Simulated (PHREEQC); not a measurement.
Solution (25 °C): 0.0063 mol H3AsO3, 0.0084 mol HCl and 0.00081 mol ZnSO4 per kg of water. Closed to the air; pH follows from the charge balance.

Model: ion-association model, wateq4f.dat, run in PHREEQC.

Question: The ionic strength comes out as 0.0109 mol/kgw. What activity coefficients do H+, ZnCl+, Zn+2, HSO4-, Cl- get?

Answer: H+ 0.91, ZnCl+ 0.90, Zn+2 0.67, HSO4- 0.90, Cl- 0.90.

This is a speciation only: nothing precipitates in the calculation. Complexes and solids missing from the database can't appear.
